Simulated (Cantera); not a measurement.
# Fluorocarbon and chlorocarbon gases: c-C₄F₈ + H₂

Feed: 1 mol c-C₄F₈, 0.18 mol H₂, equilibrated at 7.50 Torr.

These are equilibrium values from Cantera (NASA tables, ideal gas, pure condensed phases), not measurements of a reactor. Candidate condensed phases: C, C₆H₆, C₇H₈, C₈H₁₈; 95 gas species. The feed counts by its element totals alone. The tables' values for C₂F₄ are old estimates; treat these amounts as uncertain. Gases not in the tables: C₂F₆ and larger saturated fluorocarbons. The numbers say what is thermodynamically allowed, not how fast it happens.

```json
[
 {"T (°C)": "1425", "x CF₄": "0.835", "x CF₂": "0.00528", "x F": "0.00115", "x HF": "0.158", "x CF₃": "0.000719", "x CF": "9.10e-7", "x C₂F₂": "4.53e-9", "n C(graphite)": "2.08"},
 {"T (°C)": "1475", "x CF₄": "0.830", "x CF₂": "0.00924", "x F": "0.00218", "x HF": "0.158", "x CF₃": "0.00113", "x CF": "2.42e-6", "x C₂F₂": "1.21e-8", "n C(graphite)": "2.08"},
 {"T (°C)": "1525", "x CF₄": "0.822", "x CF₂": "0.0156", "x F": "0.00400", "x HF": "0.157", "x CF₃": "0.00173", "x CF": "6.08e-6", "x C₂F₂": "3.06e-8", "n C(graphite)": "2.07"},
 {"T (°C)": "1575", "x CF₄": "0.809", "x CF₂": "0.0256", "x F": "0.00706", "x HF": "0.156", "x CF₃": "0.00257", "x CF": "1.45e-5", "x C₂F₂": "7.33e-8", "n C(graphite)": "2.06"},
 {"T (°C)": "1625", "x CF₄": "0.790", "x CF₂": "0.0406", "x F": "0.0121", "x HF": "0.154", "x CF₃": "0.00372", "x CF": "3.30e-5", "x C₂F₂": "1.67e-7", "n C(graphite)": "2.05"},
 {"T (°C)": "1675", "x CF₄": "0.761", "x CF₂": "0.0625", "x F": "0.0201", "x HF": "0.151", "x CF₃": "0.00521", "x CF": "7.15e-5", "x C₂F₂": "3.61e-7", "n C(graphite)": "2.02"},
 {"T (°C)": "1725", "x CF₄": "0.720", "x CF₂": "0.0931", "x F": "0.0323", "x HF": "0.147", "x CF₃": "0.00708", "x CF": "0.000148", "x C₂F₂": "7.44e-7", "n C(graphite)": "1.99"},
 {"T (°C)": "1775", "x CF₄": "0.664", "x CF₂": "0.134", "x F": "0.0504", "x HF": "0.142", "x CF₃": "0.00927", "x CF": "0.000295", "x C₂F₂": "1.46e-6", "n C(graphite)": "1.95"},
 {"T (°C)": "1825", "x CF₄": "0.592", "x CF₂": "0.186", "x F": "0.0763", "x HF": "0.134", "x CF₃": "0.0116", "x CF": "0.000561", "x C₂F₂": "2.71e-6", "n C(graphite)": "1.88"},
 {"T (°C)": "1875", "x CF₄": "0.502", "x CF₂": "0.247", "x F": "0.112", "x HF": "0.125", "x CF₃": "0.0139", "x CF": "0.00102", "x C₂F₂": "4.78e-6", "n C(graphite)": "1.80"},
 {"T (°C)": "1925", "x CF₄": "0.399", "x CF₂": "0.312", "x F": "0.158", "x HF": "0.114", "x CF₃": "0.0155", "x CF": "0.00178", "x C₂F₂": "7.89e-6", "n C(graphite)": "1.71"},
 {"T (°C)": "1975", "x CF₄": "0.292", "x CF₂": "0.372", "x F": "0.215", "x HF": "0.103", "x CF₃": "0.0161", "x CF": "0.00295", "x C₂F₂": "1.22e-5", "n C(graphite)": "1.60"},
 {"T (°C)": "2025", "x CF₄": "0.193", "x CF₂": "0.415", "x F": "0.281", "x HF": "0.0911", "x CF₃": "0.0153", "x CF": "0.00464", "x C₂F₂": "1.74e-5", "n C(graphite)": "1.52"},
 {"T (°C)": "2075", "x CF₄": "0.114", "x CF₂": "0.433", "x F": "0.351", "x HF": "0.0811", "x CF₃": "0.0133", "x CF": "0.00695", "x C₂F₂": "2.30e-5", "n C(graphite)": "1.48"}
]
```
x: gas mole fraction; n: condensed amount in mol.

From 1425 °C to 2075 °C the condensed part is C(graphite). The main C-bearing gas is CF₄ at 1425 °C and CF₂ at 2075 °C. The share of C in condensed phases is highest at 1425 °C (52.1 %) and lowest at 2075 °C (37.0 %).
